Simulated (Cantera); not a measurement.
A Cantera script and its output.

```python
import numpy as np
import cantera as ct

gas = ct.Solution("gri30.yaml")
gas.TPX = 1175, 630000, {'CH4': 1, 'O2': 4.26, 'N2': 16}
reactor = ct.IdealGasReactor(gas, energy="on", clone=False)
net = ct.ReactorNet([reactor])
net.rtol, net.atol = 1e-08, 1e-16
show = ['CH4', 'O2', 'C2H4', 'CH2O', 'H2O2']
times = np.geomspace(1e-06, 0.2, 15)

steps = ct.SolutionArray(gas, extra=["t"])
rows = []
print(f"{'t/s':>10s}{'T/K':>9s}{'P/Pa':>11s}" + "".join(f"{s:>11s}" for s in show))
for t in times:
    while net.time < t:
        t_next = net.step()
        steps.append(gas.state, t=t_next)
    rows.append([np.interp(t, steps.t, y) for y in (steps.T, steps.P, *steps(*show).X.T)])
    print(f"{t:10.3e}{rows[-1][0]:9.1f}{rows[-1][1]:11.4g}" + "".join(f"{x:11.3e}" for x in rows[-1][2:]))
rate = np.gradient(steps.T, steps.t)
print("integrator steps:", len(steps.t))
if steps.T.max() > steps.T[0] + 200:
    print(f"time of steepest temperature rise: {steps.t[rate.argmax()]:.4e} s")
gas.TPX = 1175, 630000, {'CH4': 1, 'O2': 4.26, 'N2': 16}
gas.equilibrate("UV")
print(f"equilibrium (UV): T = {gas.T:.1f} K  " + "  ".join(f"{s} {gas[s].X[0]:.3e}" for s in show))
```

Result:

```
       t/s      T/K       P/Pa        CH4         O2       C2H4       CH2O       H2O2
 1.000e-06   1175.0    6.3e+05  4.704e-02  2.004e-01  3.458e-18  4.942e-12  1.291e-12
 2.391e-06   1175.0    6.3e+05  4.704e-02  2.004e-01  7.654e-17  2.867e-11  7.334e-12
 5.719e-06   1175.0    6.3e+05  4.704e-02  2.004e-01  1.404e-15  1.663e-10  4.139e-11
 1.368e-05   1175.0    6.3e+05  4.704e-02  2.004e-01  2.211e-14  9.638e-10  2.268e-10
 3.270e-05   1175.0    6.3e+05  4.704e-02  2.004e-01  3.373e-13  5.698e-09  1.181e-09
 7.820e-05   1175.0    6.3e+05  4.704e-02  2.004e-01  5.487e-12  3.549e-08  5.485e-09
 1.870e-04   1175.0    6.3e+05  4.704e-02  2.004e-01  1.118e-10  2.513e-07  2.060e-08
 4.472e-04   1175.0    6.3e+05  4.703e-02  2.004e-01  3.372e-09  2.224e-06  5.728e-08
 1.069e-03   1175.2  6.301e+05  4.701e-02  2.004e-01  7.510e-08  1.782e-05  1.183e-07
 2.557e-03   1176.1  6.306e+05  4.688e-02  2.003e-01  7.410e-07  8.792e-05  3.253e-07
 6.116e-03   1188.2  6.372e+05  4.544e-02  1.991e-01  2.891e-05  6.864e-04  4.712e-06
 1.462e-02   2385.1  1.281e+06  1.081e-19  1.018e-01  4.937e-30  1.087e-12  5.688e-07
 3.497e-02   2372.9  1.275e+06  9.109e-20  9.943e-02  3.632e-30  9.725e-13  5.454e-07
 8.363e-02   2371.6  1.274e+06  8.938e-20  9.918e-02  3.511e-30  9.608e-13  5.429e-07
 2.000e-01   2371.6  1.274e+06  8.937e-20  9.917e-02  3.511e-30  9.607e-13  5.429e-07
integrator steps: 2100
time of steepest temperature rise: 7.4049e-03 s
equilibrium (UV): T = 2371.6 K  CH4 1.341e-19  O2 9.917e-02  C2H4 4.529e-30  CH2O 9.607e-13  H2O2 5.429e-07
```

Cantera simulation using GRI-Mech 3.0 (53 species, 325 reactions); the numbers are that mechanism's predictions, not measurements.
